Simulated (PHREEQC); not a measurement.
## Sulfide liquor: speciation

Make-up at 20 °C: 22 mmol/kgw Na2S, 69 mmol/kgw NaCl and 0.15 mmol/kgw NaAsO2. Closed to the air; pH follows from the charge balance.

All values are PHREEQC results (ion-association model, wateq4f.dat), not measurements.

Precipitation was switched off in this run.

Problem. Predict the pH, ionic strength.

Solution. pH 12.27; ionic strength 0.119 mol/kgw.

Problem. In which forms is As present?

Solution. H2AsO3- 92 %, AsS(OH)(HS)- 7.8 %, HAsO3-2 0.6 % of the As.

Species that the database lacks are ignored. With this much S-2 the pH rests on the database's HS-/S-2 constant; if that pK is higher, the solution is more alkaline. The database's pK near 12.9 for HS-/S-2 is now thought far too low, so its S-2 is overstated. The polysulfide entries of wateq4f.dat were taken out for this run.
